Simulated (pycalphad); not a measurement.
# Phase fractions of Ti-4.528Si-0.3952V (wt.%)

All values are pycalphad results on the COST 507 light-alloy database (1999) (1 atm), not direct measurements. These are 1990s assessments: newer ones move some temperatures and phases. Not assessed as a whole: an extrapolation from subsystems, which can miss ternary compounds. Phase fractions are per mole of atoms. Kinetics are ignored, which matters at the lower temperatures.

| T (°C) | LIQUID | BCC_A2 | SI3TI5 | SITI3 | HCP_A3 |
|---|---|---|---|---|---|
| 1527 | 1.000 | - | - | - | - |
| 1427 | 0.608 | 0.392 | - | - | - |
| 1327 | - | 0.916 | 0.084 | - | - |
| 1227 | - | 0.896 | 0.104 | - | - |
| 1127 | - | 0.811 | - | 0.189 | - |
| 1027 | - | 0.776 | - | 0.224 | - |
| 927 | - | ? | - | ? | - |
| 827 | - | 0.061 | - | 0.284 | 0.656 |
| 727 | - | - | - | ? | ? |
| 627 | - | - | - | 0.287 | 0.713 |
| 527 | - | - | - | 0.289 | 0.711 |
| 427 | - | - | - | 0.290 | 0.710 |
| 327 | - | - | - | 0.291 | 0.709 |
| 227 | - | 0.002 | - | 0.293 | 0.705 |

**Question.** Some entries are withheld; supply them.

**Answer.** 
- 927, BCC_A2: 0.750
- 927, SITI3: 0.250
- 727, SITI3: 0.286
- 727, HCP_A3: 0.714

Database names, with the compositions (at.%) that they take in these runs: SI3TI5: Ti 64 Si 36; SITI3: Ti 75 Si 25. BCC_A2 is bcc; HCP_A3 is hcp.
